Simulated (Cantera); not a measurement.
## Halide evaporation, hydrolysis and transport: SrF2 + O2 + H2

Charge: 1 mol SrF2, 0.5 mol O2, 3.2 mol H2, equilibrated at 0.0260 bar.

Method: chemical equilibrium by Gibbs-energy minimisation in Cantera with the NASA 1993 tables (ideal gas, pure condensed phases). Candidate condensed phases: H2O, Sr, SrF2, SrO, Sr(OH)2; 28 gas species. Mutual solubility and eutectic melting of coexisting phases are not modelled. Kinetics and transport are ignored.

At 1025 K the condensed part is SrF2(s). From 1125 K to 1625 K the condensed part is SrF2(s) + SrO(s).

```tsv
T (K)	x H2	x H2O	x HF	x SrF2	x H	x SrF	x Sr(OH)2	n SrF2(s)	n SrO(s)
1025	0.687	0.312	5.51e-5	9.35e-12	2.24e-8	<1e-12	3.15e-10	1.000	0
1125	0.687	0.312	0.000290	8.63e-10	2.28e-7	5.65e-12	3.69e-9	1.000	0.000464
1225	0.687	0.312	0.00115	3.70e-8	1.60e-6	3.32e-10	2.88e-8	0.998	0.00184
1325	0.686	0.310	0.00367	8.66e-7	8.40e-6	1.03e-8	1.63e-7	0.994	0.00588
1425	0.684	0.306	0.00976	1.25e-5	3.50e-5	1.92e-7	7.15e-7	0.984	0.0157
1525	0.680	0.298	0.0223	0.000122	0.000121	2.38e-6	2.53e-6	0.964	0.0361
1625	0.671	0.283	0.0447	0.000866	0.000358	2.13e-5	7.40e-6	0.924	0.0731
```
x: gas mole fraction; n: condensed amount in mol.
